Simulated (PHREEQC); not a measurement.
Synthetic water in mmol/kgw, 45 °C, pH 3.47, pe 10.9: Na 82; K 1.12; Ca 0.266; Mg 0.621; Cl 2.72; S(6) 41.1; Ni 0.036; O(0) (counted as O atoms) 0.52; Si 1.2; Cu(2) 0.111; Li 2.1.

Valence states are taken as typed.

The numbers come from PHREEQC with the ion-association model, wateq4f.dat.

**Question.** Give the saturation index SI = log(IAP/K) of Gypsum (CaSO4:2H2O), Mirabilite (Na2SO4:10H2O), Halite (NaCl), Tenorite (CuO), Chalcanthite (CuSO4:5H2O), before anything precipitates. Which could form?

**Answer.** Gypsum -1.64; Mirabilite -4.15; Halite -5.55; Tenorite -4.66; Chalcanthite -4.04. All of them are undersaturated. (pH 3.47.)

Constants without temperature data keep their 25 °C values here.

A positive SI says that a solid can form, not how fast.
